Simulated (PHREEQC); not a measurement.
Predominance of Mn at 25 °C: total Mn 0.0007 mol/kgw, in an inert sodium salt; pH is set by adding NaOH or an inert acid, and the ionic strength runs from 0.013 to 0.15 mol/kgw over the map. No CO2 enters from the air. The second axis is pe, inside the stability field of water, with full redox equilibrium. Solids allowed: Pyrochroite, Pyrolusite, Manganite, Hausmannite, Bixbyite. Others were left out.  Each point names the form that holds most of the Mn.

Model: ion-association model, wateq4f.dat, run in PHREEQC.

At pe = 15, how does the predominant form change with pH (grid from 1 to 5, step 1)?

Mn+2 at pH 1 to 3; Pyrolusite (solid) at pH 4 to 5.

At pe = 17, how does the predominant form change with pH (grid from 1 to 3, step 1)?

Mn+2 at pH 1 to 2; Pyrolusite (solid) at pH 3.

Phases and species missing from the database can't appear, and slow reactions may keep a real system off this map.
